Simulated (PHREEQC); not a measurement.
PHREEQC input (ion-association model, phreeqc.dat):

```
SOLUTION 1
  temp 5
  units mol/kgw
  pH 7 charge
  F 0.032
  N(-3) 0.0092
END
```

Output (species under 1e-08 mol/kgw left out):

```
Initial solution 1.

-----------------------------Solution composition------------------------------

	Elements           Molality       Moles

	F                 3.200e-02   3.200e-02
	N(-3)             9.200e-03   9.200e-03

----------------------------Description of solution----------------------------

                                       pH  =   2.707      Charge balance
                                       pe  =   4.000
    Specific Conductance (µS/cm,   5°C)  = 1103
                        Density (g/cm³)  =   1.00039
                               Volume (L)  =   1.00041
                        Activity of water  =   0.999
                 Ionic strength (mol/kgw)  =   1.135e-02
                       Mass of water (kg)  =   1.000e+00
                 Total alkalinity (eq/kg)  =  -2.280e-02
                       Temperature (°C)  =   5.00
                  Electrical balance (eq)  =   9.085e-13
 Percent error, 100*(Cat-|An|)/(Cat+|An|)  =   0.00
                               Iterations  =   7
                                  Total H  = 1.110720e+02
                                  Total O  = 5.550622e+01

----------------------------Distribution of species----------------------------

                                               Log       Log       Log    mole V
   Species          Molality    Activity  Molality  Activity     Gamma  cm³/mol

   H+              2.154e-03   1.964e-03    -2.667    -2.707    -0.040      0.00
   H2O             5.551e+01   9.993e-01     1.744    -0.000     0.000     18.02
F             3.200e-02
   HF              1.998e-02   2.003e-02    -1.699    -1.698     0.001     11.23
   F-              1.069e-02   9.593e-03    -1.971    -2.018    -0.047     -1.87
   HF2-            6.656e-04   5.988e-04    -3.177    -3.223    -0.046     20.64
N(-3)         9.200e-03
   NH4+            9.200e-03   8.229e-03    -2.036    -2.085    -0.048     16.99

------------------------------Saturation indices-------------------------------

  Phase               SI** log IAP   log K(278 K,   1 atm)

  H2(g)           -13.44    -16.47   -3.03  H2
  H2O(g)           -2.06     -0.00    2.06  H2O
  NH3(g)          -11.53     -9.28    2.25  NH3
  O2(g)           -63.64    -66.36   -2.71  O2

**For a gas, SI = log10(fugacity). Fugacity = pressure * phi / 1 atm.
  For ideal gases, phi = 1.
```

Precipitation was switched off in this run. Constants without temperature data keep their 25 °C values here. Rows of some solids may be left out of the saturation table. The pe isn't typed and stays at its default of 4, so the indices of metals, sulfur and redox gases mean little. The printed conductance leaves out ions that have no diffusion coefficient in the database. Solids whose constants lack an enthalpy keep their 25 °C log K in the table.
